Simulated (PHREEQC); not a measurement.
Predominance of Fe at 25 °C: total Fe 1e-06 mol/kgw, C(4) 0.0046, in an inert sodium salt; pH is set by adding NaOH or an inert acid, and the ionic strength runs from 0.015 to 0.33 mol/kgw over the map. No CO2 enters from the air. The second axis is log10 of total P in mol/kgw; Fe is present as Fe(3), under 0.21 atm of O2. The run lets Goethite, Strengite precipitate or redissolve, and no other solid.  Each point names the form that holds most of the Fe.

The numbers come from PHREEQC with the ion-association model, wateq4f.dat.

```
log total P | pH from 1 to 9 in steps of 0.67
  -1.2 | 2  2  2  4  4  4  1  1  1  1  1  1  1
  -1.7 | 2  2  2  4  4  1  1  1  1  1  1  1  1
  -2.2 | 2  2  2  4  1  1  1  1  1  1  1  1  1
  -2.7 | 2  2  2  4  1  1  1  1  1  1  1  1  1
  -3.2 | 2  2  2  1  1  1  1  1  1  1  1  1  1
  -3.7 | 2  2  2  1  1  1  1  1  1  1  1  1  1
  -4.2 | 3  2  1  1  1  1  1  1  1  1  1  1  1
  -4.7 | 3  3  1  1  1  1  1  1  1  1  1  1  1
  -5.2 | 3  3  1  1  1  1  1  1  1  1  1  1  1
  -5.7 | 3  3  1  1  1  1  1  1  1  1  1  1  1
  -6.2 | 3  3  1  1  1  1  1  1  1  1  1  1  1
  -6.7 | 3  3  1  1  1  1  1  1  1  1  1  1  1
  -7.2 | 3  3  1  1  1  1  1  1  1  1  1  1  1
```

Key: 1 = Goethite (solid), 2 = FeH2PO4+2, 3 = Fe+3, 4 = Strengite (solid).

Phases and species missing from the database can't appear, and slow reactions may keep a real system off this map. H3PO4, which wateq4f.dat lacks, is added to it with the constant of phreeqc.dat.
